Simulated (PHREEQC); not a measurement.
PHREEQC input (ion-association model, wateq4f.dat):

```
SOLUTION 1
  temp 35
  units mol/kgw
  pH 7 charge
  Cl 0.0178
  Fe(3) 0.0039
  As(5) 0.0014
  S(6) 4.2e-05
  Na 8.4e-05
END
```

Output:

```
Initial solution 1.

-----------------------------Solution composition------------------------------

	Elements           Molality       Moles

	As(5)             1.400e-03   1.400e-03
	Cl                1.780e-02   1.780e-02
	Fe(3)             3.900e-03   3.900e-03
	Na                8.400e-05   8.400e-05
	S(6)              4.200e-05   4.200e-05

----------------------------Description of solution----------------------------

                                       pH  =   2.129      Charge balance
                                       pe  =   4.000
                        Activity of water  =   0.999
                 Ionic strength (mol/kgw)  =   2.533e-02
                       Mass of water (kg)  =   1.000e+00
                 Total alkalinity (eq/kg)  =  -1.530e-02
                       Temperature (°C)  =  35.00
                  Electrical balance (eq)  =  -1.383e-13
 Percent error, 100*(Cat-|An|)/(Cat+|An|)  =  -0.00
                               Iterations  =  11
                                  Total H  = 1.110263e+02
                                  Total O  = 5.551376e+01

----------------------------Distribution of species----------------------------

                                               Log       Log       Log    mole V
   Species          Molality    Activity  Molality  Activity     Gamma  cm³/mol

   H+              8.453e-03   7.429e-03    -2.073    -2.129    -0.056      0.00
   OH-             3.244e-12   2.763e-12   -11.489   -11.559    -0.070     (0)
   H2O             5.551e+01   9.995e-01     1.744    -0.000     0.000     18.12
As(5)         1.400e-03
   H3AsO4          8.128e-04   8.176e-04    -3.090    -3.087     0.003     (0)
   H2AsO4-         5.872e-04   5.028e-04    -3.231    -3.299    -0.067     (0)
   HAsO4-2         9.082e-09   4.884e-09    -8.042    -8.311    -0.269     (0)
   AsO4-3          7.541e-18   1.868e-18   -17.123   -17.729    -0.606     (0)
Cl            1.780e-02
   Cl-             1.722e-02   1.467e-02    -1.764    -1.833    -0.069     (0)
   FeCl+2          5.478e-04   2.998e-04    -3.261    -3.523    -0.262     (0)
   FeCl2+          1.689e-05   1.446e-05    -4.772    -4.840    -0.067     (0)
   FeCl3           2.110e-08   2.122e-08    -7.676    -7.673     0.003     (0)
Fe(3)         3.900e-03
   Fe+3            1.592e-03   4.978e-04    -2.798    -3.303    -0.505     (0)
   FeOH+2          1.397e-03   7.644e-04    -2.855    -3.117    -0.262     (0)
   FeCl+2          5.478e-04   2.998e-04    -3.261    -3.523    -0.262     (0)
   Fe2(OH)2+4      1.260e-04   1.054e-05    -3.900    -4.977    -1.077     (0)
   Fe(OH)2+        5.700e-05   4.915e-05    -4.244    -4.308    -0.064     (0)
   FeSO4+          3.000e-05   2.581e-05    -4.523    -4.588    -0.065     (0)
   FeCl2+          1.689e-05   1.446e-05    -4.772    -4.840    -0.067     (0)
   Fe3(OH)4+5      2.140e-06   4.434e-08    -5.670    -7.353    -1.684     (0)
   FeHSO4+2        9.666e-07   5.198e-07    -6.015    -6.284    -0.269     (0)
   FeCl3           2.110e-08   2.122e-08    -7.676    -7.673     0.003     (0)
   Fe(SO4)2-       2.613e-09   2.238e-09    -8.583    -8.650    -0.067     (0)
   Fe(OH)3         1.291e-09   1.299e-09    -8.889    -8.886     0.003     (0)
   Fe(OH)4-        2.727e-16   2.351e-16   -15.564   -15.629    -0.064     (0)
H(0)          7.055e-16
   H2              3.528e-16   3.548e-16   -15.453   -15.450     0.003     (0)
Na            8.400e-05
   Na+             8.400e-05   7.209e-05    -4.076    -4.142    -0.066     (0)
   NaSO4-          1.700e-09   1.466e-09    -8.769    -8.834    -0.064     (0)
O(0)          0.000e+00
   O2              0.000e+00   0.000e+00   -58.360   -58.358     0.003     (0)
S(6)          4.200e-05
   FeSO4+          3.000e-05   2.581e-05    -4.523    -4.588    -0.065     (0)
   SO4-2           6.989e-06   3.816e-06    -5.156    -5.418    -0.263     (0)
   HSO4-           4.033e-06   3.458e-06    -5.394    -5.461    -0.067     (0)
   FeHSO4+2        9.666e-07   5.198e-07    -6.015    -6.284    -0.269     (0)
   Fe(SO4)2-       2.613e-09   2.238e-09    -8.583    -8.650    -0.067     (0)
   NaSO4-          1.700e-09   1.466e-09    -8.769    -8.834    -0.064     (0)

------------------------------Saturation indices-------------------------------

  Phase               SI** log IAP   log K(308 K,   1 atm)

  As2O5(cr)       -14.22     -6.17    8.05  As2O5
  Fe(OH)2.7Cl.3     4.93      1.89   -3.04  Fe(OH)2.7Cl0.3
  Fe(OH)3(a)       -1.81      3.08    4.89  Fe(OH)3
  Goethite          4.43      3.08   -1.34  FeOOH
  H2(g)           -12.26    -15.45   -3.19  H2
  H2O(g)           -1.26     -0.00    1.26  H2O
  Halite           -7.58     -5.98    1.60  NaCl
  Hematite         10.91      6.17   -4.74  Fe2O3
  Jarosite-Na      -5.97    -12.11   -6.14  NaFe3(SO4)2(OH)6
  JarositeH        -3.40    -10.10   -6.70  (H3O)Fe3(SO4)2(OH)6
  Maghemite        -0.22      6.17    6.39  Fe2O3
  Mirabilite      -13.04    -13.70   -0.66  Na2SO4:10H2O
  O2(g)           -55.40    -58.36   -2.96  O2
  Scorodite        -0.78    -21.03  -20.25  FeAsO4:2H2O
  Thenardite      -13.51    -13.70   -0.19  Na2SO4

**For a gas, SI = log10(fugacity). Fugacity = pressure * phi / 1 atm.
  For ideal gases, phi = 1.
```

No solid was allowed to form. Examples of supersaturated solids here: Hematite (slow to form), Goethite (slow to form). Others may be too. Species that the database lacks are ignored. The database's scorodite may be far more soluble than the real mineral, and it has no iron arsenate complexes; the constant wasn't checked at its source. Rows of some solids may be left out of the saturation table. The pe isn't typed and stays at its default of 4, so the indices of metals, sulfur and redox gases mean little. Solids whose constants lack an enthalpy keep their 25 °C log K in the table.
